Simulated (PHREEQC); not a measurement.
PHREEQC input (ion-association model, phreeqc.dat):

```
SOLUTION 1
  temp 40
  units mmol/kgw
  pH 7 charge
END
USE solution 1
INCREMENTAL_REACTIONS true
KINETICS 1
  Quartz
    -formula SiO2
    -m0 0.027
    -parms 0.63 1
  -steps 4.375e+06 4.375e+06 4.37e+06 4.38e+06 4.38e+06 4.37e+06 4.37e+06 4.38e+06 4.38e+06 4.37e+06 4.37e+06 4.38e+06 4.38e+06 4.37e+06 4.37e+06 4.38e+06
  -cvode true
EQUILIBRIUM_PHASES 1
  O2(g) -0.68 10
SELECTED_OUTPUT 1
  -reset false
  -pH true
  -pe true
  -ionic_strength true
  -water true
  -kinetic_reactants Quartz
  -totals Si
  -molalities H+ H4SiO4 OH- O2 H3SiO4- H2SiO4-2
  -saturation_indices Quartz
PRINT
  -reset false
END
```

Selected output (columns that matter, 16 of 16 rows; time (s) added in front):

```
time (s)	pH	mu	Si	m_H+	m_H4SiO4	m_OH-	si_Quartz	dk_Quartz
4.375e+06	6.7667	1.7121e-07	8.605e-09	1.712e-07	8.5931e-09	1.7119e-07	-4.2957	-8.605e-09
8.75e+06	6.7667	1.7121e-07	1.721e-08	1.7121e-07	1.7186e-08	1.7119e-07	-3.9947	-8.6046e-09
1.312e+07	6.7667	1.7122e-07	2.5804e-08	1.7122e-07	2.5768e-08	1.7118e-07	-3.8188	-8.5943e-09
1.75e+07	6.7667	1.7122e-07	3.4417e-08	1.7122e-07	3.437e-08	1.7117e-07	-3.6937	-8.6135e-09
2.188e+07	6.7666	1.7123e-07	4.303e-08	1.7123e-07	4.2971e-08	1.7117e-07	-3.5967	-8.6131e-09
2.625e+07	6.7666	1.7124e-07	5.1623e-08	1.7123e-07	5.1552e-08	1.7116e-07	-3.5176	-8.593e-09
3.062e+07	6.7666	1.7124e-07	6.0216e-08	1.7124e-07	6.0133e-08	1.7116e-07	-3.4508	-8.5925e-09
3.5e+07	6.7666	1.7125e-07	6.8828e-08	1.7125e-07	6.8732e-08	1.7115e-07	-3.3927	-8.6118e-09
3.938e+07	6.7666	1.7125e-07	7.7439e-08	1.7125e-07	7.7332e-08	1.7115e-07	-3.3415	-8.6113e-09
4.375e+07	6.7666	1.7126e-07	8.603e-08	1.7126e-07	8.5911e-08	1.7114e-07	-3.2958	-8.5912e-09
4.812e+07	6.7665	1.7126e-07	9.4621e-08	1.7126e-07	9.449e-08	1.7113e-07	-3.2545	-8.5908e-09
5.25e+07	6.7665	1.7127e-07	1.0323e-07	1.7127e-07	1.0309e-07	1.7113e-07	-3.2167	-8.61e-09
5.688e+07	6.7665	1.7128e-07	1.1184e-07	1.7128e-07	1.1169e-07	1.7112e-07	-3.1819	-8.6096e-09
6.125e+07	6.7665	1.7128e-07	1.2043e-07	1.7128e-07	1.2026e-07	1.7112e-07	-3.1498	-8.5895e-09
6.562e+07	6.7665	1.7129e-07	1.2902e-07	1.7129e-07	1.2884e-07	1.7111e-07	-3.1198	-8.589e-09
7e+07	6.7665	1.7129e-07	1.3763e-07	1.7129e-07	1.3744e-07	1.711e-07	-3.0918	-8.6083e-09
```

Species that the database lacks are ignored. Away from 25 °C the constants follow the database's enthalpies or fits; those with neither stay at their 25 °C values.
